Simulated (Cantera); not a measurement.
Predominance diagram of V at 850 K against the partial pressures of O2 and N2 (log10, bar). Cantera with NASA thermochemical tables; ideal gases at 1 bar, condensed phases pure. Candidates: V(s), VN(s), VO(s), V2O3(s), V2O4(s), V2O5(s). Only these pure phases compete in this equilibrium. VN, VO: taken at fixed stoichiometry. Not in the tables: V3O5 to V6O13, V2N.

Question: Which phase is stable at these pairs, and which metal-bearing vapour leads over it? (-12, -10.8); (-9, 0); (0, -13.8); (-39, -10.8); (-30, 0); (-6, -16.9); (-18, -18.5)

Answer: 
| log p(O2) | log p(N2) | phase | chief vapour | log p (bar) |
|---|---|---|---|---|
| -12 | -10.8 | V2O4(s) | VO2 | -19.2 |
| -9 | 0 | V2O4(s) | VO2 | -19.2 |
| 0 | -13.8 | V2O5(s) | VO2 | -20.6 |
| -39 | -10.8 | VN(s) | VO | -25.8 |
| -30 | 0 | VN(s) | VO2 | -23.1 |
| -6 | -16.9 | V2O4(s) | VO2 | -19.2 |
| -18 | -18.5 | V2O3(s) | VO2 | -19.4 |
